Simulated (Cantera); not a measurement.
## Ignition delay

Mixture: C2H4 : O2 : N2 = 1 : 1.36 : 5.13 (molar parts), equivalence ratio 2.2, at 3.10 bar, adiabatic and at constant volume. Ignition delay is the time to a rise of 400 K.

Model: GRI-Mech 3.0 (53 species, 325 reactions), integrated in Cantera. GRI-Mech 3.0 was tuned for natural gas; its chemistry of ethylene as a main component is partial and can be far from experiment.

```json
[
 {"T0 (K)": "1175", "delay (ms)": "1.48"},
 {"T0 (K)": "1250", "delay (ms)": "0.219"},
 {"T0 (K)": "1325", "delay (ms)": "0.0499"},
 {"T0 (K)": "1400", "delay (ms)": "0.0200"},
 {"T0 (K)": "1475", "delay (ms)": "0.0113"},
 {"T0 (K)": "1550", "delay (ms)": "0.00755"},
 {"T0 (K)": "1625", "delay (ms)": "0.00550"}
]
```

| Item | Value |
|---|---|
| apparent activation energy between 1475 and 1625 K | 96 kJ/mol |
